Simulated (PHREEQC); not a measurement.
Consider water at 10 °C and 500 atm with 3.2 mmol/kgw CaSO4, 33 mmol/kgw Na2HPO4 and 170 mmol/kgw KCl. Closed to the air; pH follows from the charge balance.

Equilibrium calculation in PHREEQC: ion-association model, phreeqc.dat.

Task: Give the saturation index SI = log(IAP/K) of Gypsum (CaSO4:2H2O), Halite (NaCl), Hydroxyapatite (Ca5(PO4)3OH), Sylvite (KCl), before anything precipitates. Which could form?

Result: Gypsum -2.34; Halite -3.88; Hydroxyapatite +10.60; Sylvite -2.75. Supersaturated: Hydroxyapatite. (pH 8.28.)

Under pressure, the constants of complexes without a molar volume in the database are unreliable. At this temperature some constants are extrapolated from 25 °C, and those without enthalpy data are left unchanged.

A positive SI says that a solid can form, not how fast.
